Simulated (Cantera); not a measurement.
A closed system holds: 1 mol c-C4F8, 0.4 mol CH4, 1.2 mol H2, 1.6 mol HCl, held at 1.00 bar.

These are equilibrium values from Cantera (NASA tables, ideal gas, pure condensed phases), not measurements of a reactor. Candidate condensed phases: C, C6H6, C7H8, C8H18; 135 gas species. Ions and electrons are included (thermal ionisation). The feed counts by its element totals alone. Gases not in the tables: C2F6 and larger saturated fluorocarbons. Equilibrium is a limit: real reactors are often held back by kinetics, nucleation or transport. All values below are at 2500 K.

Base state: HF 0.678, Cl 0.176, CF2 0.0592, CF4 0.0393, F 0.0228, HCl 0.0155, CF3 0.00378, Cl2 0.00265 (mole fractions); condensed: C(graphite).

Question: What changes in the equilibrium state with this change: c-C4F8 replaced by CHF3?

Answer: 
```csv
species,before,after
HF,0.678,0.530
HCl,0.0155,0.271
H2,2.44e-6,0.175
Cl,0.176,0.0115
CF4,0.0393,<1e-9
CF2,0.0592,5.03e-7
F,0.0228,6.65e-5
H,3.93e-5,0.0105
CF3,0.00378,<1e-9
CClF3,0.000555,<1e-9
C2H2 (acetylene),2.64e-8,0.00190
CHF3,2.47e-5,<1e-9
ClF,0.000570,1.08e-7
"C(graphite), mol",3.56,1.38
```
